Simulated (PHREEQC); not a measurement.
Part of a PHREEQC output (ion-association model, wateq4f.dat) (species under 1e-09 mol/kgw left out):

```
Initial solution 1.

-----------------------------Solution composition------------------------------

	Elements           Molality       Moles

	Br                1.300e-01   1.300e-01
	F                 3.600e-03   3.600e-03
	K                 1.300e-01   1.300e-01
	N(-3)             3.600e-03   3.600e-03
	Na                1.020e-01   1.020e-01
	S(6)              5.100e-02   5.100e-02

----------------------------Description of solution----------------------------

                                       pH  =   6.390      Charge balance
                                       pe  =   4.000
                        Activity of water  =   0.993
                 Ionic strength (mol/kgw)  =   2.608e-01
                       Mass of water (kg)  =   1.000e+00
                 Total alkalinity (eq/kg)  =   3.356e-16
                       Temperature (°C)  =  20.00
                  Electrical balance (eq)  =   1.045e-13
 Percent error, 100*(Cat-|An|)/(Cat+|An|)  =   0.00
                               Iterations  =   4
                                  Total H  = 1.110268e+02
                                  Total O  = 5.571022e+01

----------------------------Distribution of species----------------------------

                                               Log       Log       Log    mole V
   Species          Molality    Activity  Molality  Activity     Gamma  cm³/mol

   H+              5.166e-07   4.075e-07    -6.287    -6.390    -0.103      0.00
   OH-             2.408e-08   1.655e-08    -7.618    -7.781    -0.163     (0)
   H2O             5.551e+01   9.931e-01     1.744    -0.003     0.000     18.05
Br            1.300e-01
   Br-             1.300e-01   9.606e-02    -0.886    -1.017    -0.131     (0)
F             3.600e-03
   F-              3.506e-03   2.409e-03    -2.455    -2.618    -0.163     (0)
   NaF             9.287e-05   9.862e-05    -4.032    -4.006     0.026     (0)
   HF              1.268e-06   1.347e-06    -5.897    -5.871     0.026     (0)
   HF2-            1.738e-08   1.194e-08    -7.760    -7.923    -0.163     (0)
K             1.300e-01
   K+              1.224e-01   8.488e-02    -0.912    -1.071    -0.159     (0)
   KSO4-           7.608e-03   5.567e-03    -2.119    -2.254    -0.136     (0)
N(-3)         3.600e-03
   NH4+            3.172e-03   2.344e-03    -2.499    -2.630    -0.131     (0)
   NH4SO4-         4.258e-04   3.080e-04    -3.371    -3.511    -0.141     (0)
   NH3             2.288e-06   2.288e-06    -5.641    -5.641     0.000     (0)
Na            1.020e-01
   Na+             9.710e-02   7.113e-02    -1.013    -1.148    -0.135     (0)
   NaSO4-          4.812e-03   3.521e-03    -2.318    -2.453    -0.136     (0)
   NaF             9.287e-05   9.862e-05    -4.032    -4.006     0.026     (0)
S(6)          5.100e-02
   SO4-2           3.815e-02   1.020e-02    -1.418    -1.991    -0.573     (0)
   KSO4-           7.608e-03   5.567e-03    -2.119    -2.254    -0.136     (0)
   NaSO4-          4.812e-03   3.521e-03    -2.318    -2.453    -0.136     (0)
   NH4SO4-         4.258e-04   3.080e-04    -3.371    -3.511    -0.141     (0)
   HSO4-           5.098e-07   3.632e-07    -6.293    -6.440    -0.147     (0)

------------------------------Saturation indices-------------------------------

  Phase               SI** log IAP   log K(293 K,   1 atm)

  H2(g)           -20.78    -23.91   -3.13  H2
  H2O(g)           -1.64     -0.00    1.64  H2O
  Mirabilite       -2.97     -4.32   -1.35  Na2SO4:10H2O
  NH3(g)           -7.51     -5.64    1.87  NH3
  O2(g)           -43.36    -46.21   -2.85  O2
  Thenardite       -4.12     -4.29   -0.17  Na2SO4

**For a gas, SI = log10(fugacity). Fugacity = pressure * phi / 1 atm.
  For ideal gases, phi = 1.
```

Task: What share of the S does its main species hold, and what mean charge does dissolved S carry?

Result: SO4-2 holds 75 % of the S; over all its species the charge per S is -1.75.

No solid was allowed to form. Rows of some solids may be left out of the saturation table. The pe isn't typed and stays at its default of 4, so the indices of metals, sulfur and redox gases mean little.
